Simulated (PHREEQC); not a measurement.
Part of a PHREEQC output (ion-association model, phreeqc.dat) (species under 1e-09 mol/kgw left out):

```
Initial solution 1.

-----------------------------Solution composition------------------------------

	Elements           Molality       Moles

	K                 2.666e-01   2.666e-01
	P                 2.600e-01   2.600e-01
	Si                1.400e-05   1.400e-05

----------------------------Description of solution----------------------------

                                       pH  =   5.147      Charge balance
                                       pe  =   4.000
    Specific Conductance (µS/cm,  25°C)  = 21487
                        Density (g/cm³)  =   1.02118
                               Volume (L)  =   1.01415
                        Activity of water  =   0.991
                 Ionic strength (mol/kgw)  =   2.718e-01
                       Mass of water (kg)  =   1.000e+00
                 Total alkalinity (eq/kg)  =   6.600e-03
                       Temperature (°C)  =  25.00
                  Electrical balance (eq)  =  -1.420e-11
 Percent error, 100*(Cat-|An|)/(Cat+|An|)  =  -0.00
                               Iterations  =   9
                                  Total H  = 1.115259e+02
                                  Total O  = 5.654627e+01

----------------------------Distribution of species----------------------------

                                               Log       Log       Log    mole V
   Species          Molality    Activity  Molality  Activity     Gamma  cm³/mol

   H+              9.062e-06   7.122e-06    -5.043    -5.147    -0.105      0.00
   OH-             2.065e-09   1.408e-09    -8.685    -8.851    -0.166     -3.35
   H2O             5.551e+01   9.911e-01     1.744    -0.004     0.000     18.07
K             2.666e-01
   K+              2.658e-01   1.830e-01    -0.575    -0.738    -0.162      9.40
   KHPO4-          7.870e-04   5.725e-04    -3.104    -3.242    -0.138     38.88
P             2.600e-01
   H2PO4-          2.530e-01   1.841e-01    -0.597    -0.735    -0.138     33.98
   HPO4-2          6.003e-03   1.605e-03    -2.222    -2.795    -0.573      8.56
   KHPO4-          7.870e-04   5.725e-04    -3.104    -3.242    -0.138     38.88
   H3PO4           1.813e-04   1.930e-04    -3.742    -3.714     0.027     47.41
   PO4-3           2.673e-09   1.016e-10    -8.573    -9.993    -1.420    -19.35
Si            1.400e-05
   H4SiO4          1.400e-05   1.490e-05    -4.854    -4.827     0.027     52.08

------------------------------Saturation indices-------------------------------

  Phase               SI** log IAP   log K(298 K,   1 atm)

  Chalcedony       -1.27     -4.82   -3.55  SiO2
  H2(g)           -18.34    -21.44   -3.10  H2
  H2O(g)           -1.51     -0.00    1.50  H2O
  O2(g)           -46.61    -49.50   -2.89  O2
  Quartz           -0.84     -4.82   -3.98  SiO2
  SiO2(a)          -2.11     -4.82   -2.71  SiO2

**For a gas, SI = log10(fugacity). Fugacity = pressure * phi / 1 atm.
  For ideal gases, phi = 1.
```

Problem. What share of the P does its main species hold, and what mean charge does dissolved P carry?

Solution. H2PO4- holds 97 % of the P; over all its species the charge per P is -1.02.

No solid was allowed to form. Rows of some solids may be left out of the saturation table. The pe isn't typed and stays at its default of 4, so the indices of metals, sulfur and redox gases mean little.
